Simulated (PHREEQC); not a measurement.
Solution (25 °C): 0.028 mol/kgw HF, 0.008 mol/kgw NaF, 0.094 mol/kgw H2SiF6 and 0.00033 mol/kgw H2SO4. Closed to the air; pH follows from the charge balance.

Computed with PHREEQC (ion-association model, phreeqc.dat).

Q: Give the saturation index SI = log(IAP/K) of Quartz (SiO2), SiO2(a) (SiO2), Chalcedony (SiO2), before anything precipitates. Which could form?

A: Quartz -1.93; SiO2(a) -3.20; Chalcedony -2.36. All of them are undersaturated. (pH 0.85.)

SiF6-2 is the database's only silicon fluoride.
